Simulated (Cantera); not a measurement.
Input (Python, Cantera) and output of one run.

```python
import numpy as np
import cantera as ct

gas_names = """
    Fe2CL6 C3H8 CH3CL CCL4 CHCL3 FeCL3 C2H4 C2H2,acetylene FeCL2 H2
""".split()
cond_names = """
    FeCL2(s) FeCL2(L) FeCL3(s) FeCL3(L)
""".split()


# ... load() reads the species with a 1 bar reference pressure and builds the phases ...
species = {s.name: s for s in load("nasa_gas.yaml", gas_names) + load("nasa_condensed.yaml", cond_names)}
# Each term lists the table entries of one substance; the one whose range holds T is used.
reactions = {
    '6 Fe2Cl6(g) + 3 C3H8(g) = 8 CH3Cl(g) + 12 FeCl2 + CCl4(g)':
        [(-6, ['Fe2CL6']), (-3, ['C3H8']), (8, ['CH3CL']), (12, ['FeCL2(s)', 'FeCL2(L)']), (1, ['CCL4'])],
    '4 CHCl3(g) + 12 FeCl2 + 2 C3H8(g) = 12 FeCl3(g) + 5 C2H4(g)':
        [(-4, ['CHCL3']), (-12, ['FeCL2(s)', 'FeCL2(L)']), (-2, ['C3H8']), (12, ['FeCL3']), (5, ['C2H4'])],
    'C2H2(g) + 8 FeCl3 = 8 FeCl2(g) + 2 CCl4(g) + H2(g)':
        [(-1, ['C2H2,acetylene']), (-8, ['FeCL3(s)', 'FeCL3(L)']), (8, ['FeCL2']), (2, ['CCL4']), (1, ['H2'])],
}


def pick(names, T):
    return next(species[n] for n in names if species[n].thermo.min_temp <= T <= species[n].thermo.max_temp)


results = []
for label, terms in reactions.items():
    print(label)
    print("     T/K   dH/kJ  dS/(J/K)   dG/kJ   log10 K")
    for T in [300, 550, 600, 650, 700, 750, 800, 850, 900, 950, 1000]:
        used = [(nu, pick(names, T)) for nu, names in terms]
        dH = sum(nu * s.thermo.h(T) for nu, s in used) / 1e6
        dS = sum(nu * s.thermo.s(T) for nu, s in used) / 1e3
        dG = dH - T * dS / 1e3
        logK = -dG * 1e6 / (ct.gas_constant * T * np.log(10))
        results.append((label, T, dH, dS, dG, logK, [s.name for _, s in used]))
        print(f"{T:8g} {dH:8.1f} {dS:8.1f} {dG:8.1f} {logK:8.2f}")
```

It prints:

```
6 Fe2Cl6(g) + 3 C3H8(g) = 8 CH3Cl(g) + 12 FeCl2 + CCl4(g)
     T/K   dH/kJ  dS/(J/K)   dG/kJ   log10 K
     300   -613.2   -432.3   -483.5    84.18
     550   -591.0   -379.9   -382.1    36.29
     600   -585.2   -369.8   -363.3    31.63
     650   -579.0   -359.9   -345.1    27.73
     700   -572.5   -350.2   -327.3    24.43
     750   -565.6   -340.7   -310.1    21.59
     800   -558.4   -331.4   -293.3    19.15
     850   -551.0   -322.4   -276.9    17.02
     900   -543.2   -313.6   -261.0    15.15
     950   -535.3   -305.0   -245.6    13.50
    1000     -1.8    256.1   -257.9    13.47
4 CHCl3(g) + 12 FeCl2 + 2 C3H8(g) = 12 FeCl3(g) + 5 C2H4(g)
     T/K   dH/kJ  dS/(J/K)   dG/kJ   log10 K
     300   1947.8   2087.4   1321.6  -230.10
     550   1892.4   1955.3    817.0   -77.59
     600   1879.6   1932.9    719.8   -62.66
     650   1866.2   1911.6    623.7   -50.12
     700   1852.5   1891.2    528.7   -39.45
     750   1838.3   1871.6    434.6   -30.27
     800   1823.8   1852.9    341.5   -22.30
     850   1808.9   1834.8    249.3   -15.32
     900   1793.7   1817.4    158.0    -9.17
     950   1778.1   1800.6     67.5    -3.71
    1000   1237.2   1231.9      5.3    -0.28
C2H2(g) + 8 FeCl3 = 8 FeCl2(g) + 2 CCl4(g) + H2(g)
     T/K   dH/kJ  dS/(J/K)   dG/kJ   log10 K
     300   1647.2   1804.6   1105.8  -192.53
     550   1586.5   1663.4    671.6   -63.79
     600   1223.6   1034.4    603.0   -52.49
     650   1203.1   1001.5    552.1   -44.37
     700   1182.7    971.3    502.8   -37.52
     750   1162.3    943.2    454.9   -31.68
     800   1142.1    917.1    408.4   -26.67
     850   1121.8    892.5    363.2   -22.32
     900   1101.6    869.4    319.1   -18.52
     950   1081.5    847.6    276.2   -15.19
    1000   1061.4    827.1    234.4   -12.24
```

Standard-state values (1 bar) from the NASA 1993 polynomials, evaluated with Cantera. Condensed species are held in their standard states even where they would react or evaporate.
